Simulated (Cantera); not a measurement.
A freely propagating, adiabatic, planar premixed flame of C2H6 : O2 : N2 = 1 : 3.68 : 13.9 (molar parts), equivalence ratio 0.95, unburnt at 673 K and 5.00 bar; unity-Lewis-number transport, grid criteria slope 0.08 and curve 0.16, no radiation.

Computed with Cantera and GRI-Mech 3.0 (53 species, 325 reactions). Unity Lewis numbers drop preferential diffusion, which matters most where H2 and H carry the flame. Burning velocities carry a grid error of a few per cent, more on coarse grids.

### Question
Predict: laminar burning velocity; thermal thickness; peak x(HCN); peak x(C2H); peak x(CO).

### Answer
laminar burning velocity: 96.1 cm/s
thermal thickness: 0.0792 mm
peak x(HCN): 4.38e-6
peak x(C2H): 2.61e-6
peak x(CO): 0.0504
